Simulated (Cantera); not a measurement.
A freely propagating, adiabatic, planar premixed flame of 6.25 % C2H6, 21.9 % O2, 71.9 % N2, equivalence ratio 1.0, unburnt at 423 K and 2.30 bar; mixture-averaged transport, grid criteria slope 0.08 and curve 0.16, no radiation.

Model: GRI-Mech 3.0 (53 species, 325 reactions), integrated in Cantera. Burning velocities carry a grid error of a few per cent, more on coarse grids.

x: mole fraction of selected species; z is measured from the peak of heat release.

```tsv
z (mm)	T (K)	u (m/s)	x C2H6	x O2	x CH3	x CH2	x HCN	x H2
-0.431	423	0.771	0.0624	0.219	<1e-8	<1e-8	<1e-8	0.000946
-0.287	425	0.775	0.0623	0.218	<1e-8	<1e-8	<1e-8	0.00252
-0.215	431	0.789	0.0621	0.217	<1e-8	<1e-8	<1e-8	0.00466
-0.144	486	0.895	0.0608	0.212	7.07e-8	<1e-8	(withheld)	0.00917
-0.0718	905	1.71	0.0451	0.172	0.000126	3.69e-8	(withheld)	0.0169
-0.0359	1372	2.66	0.0203	0.124	0.00180	5.32e-6	(withheld)	0.0207
0	1811	3.57	0.00139	0.0717	0.00225	7.19e-5	(withheld)	0.0209
0.0359	1997	3.94	4.22e-6	0.0416	0.000209	2.58e-5	(withheld)	0.0160
0.0718	2060	4.05	<1e-8	0.0303	9.49e-6	1.54e-6	(withheld)	0.0133
0.144	2133	4.16	<1e-8	0.0237	3.17e-8	<1e-8	(withheld)	0.0125
0.287	2221	4.30	<1e-8	0.0196	<1e-8	<1e-8	<1e-8	0.0113
0.574	2311	4.45	<1e-8	0.0159	<1e-8	<1e-8	<1e-8	0.00927
1.15	2383	4.57	<1e-8	0.0127	<1e-8	<1e-8	<1e-8	0.00737
```

Fill in the missing entries.


- -0.144, x HCN: 5.53e-8
- -0.0718, x HCN: 8.11e-7
- -0.0359, x HCN: 2.14e-6
- 0, x HCN: 4.29e-6
- 0.0359, x HCN: 3.88e-6
- 0.0718, x HCN: 1.61e-6
- 0.144, x HCN: 2.00e-7
